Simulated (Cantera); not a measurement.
Source: NASA polynomial tables (part measured, part estimated), evaluated in Cantera. Values are per mole of reaction as written; species without (g) are pure solids or liquids, kept so even where they would boil at 1 bar.

B2O3 → 2 B + O3(g)

```
T (K)  ΔH° (kJ)  ΔS° (J/K)  ΔG° (kJ)  log10 K
-----  --------  ---------  --------  -------
1250     1374.5      145.8    1192.3   -49.82
1400        [?]        [?]       [?]      [?]
1550        [?]        [?]       [?]      [?]
1700        [?]        [?]       [?]      [?]
1850     1365.9      140.0    1107.0   -31.25
2000     1365.2      139.6    1086.0   -28.36
2150        [?]        [?]       [?]      [?]
```

Question: Fill in the missing entries.

Answer: 
- 1400, ΔH° (kJ): 1371.6
- 1400, ΔS° (J/K): 143.6
- 1400, ΔG° (kJ): 1170.6
- 1400, log10 K: -43.67
- 1550, ΔH° (kJ): 1369.1
- 1550, ΔS° (J/K): 141.9
- 1550, ΔG° (kJ): 1149.2
- 1550, log10 K: -38.73
- 1700, ΔH° (kJ): 1367.2
- 1700, ΔS° (J/K): 140.7
- 1700, ΔG° (kJ): 1128.0
- 1700, log10 K: -34.66
- 2150, ΔH° (kJ): 1365.2
- 2150, ΔS° (J/K): 139.6
- 2150, ΔG° (kJ): 1065.0
- 2150, log10 K: -25.88
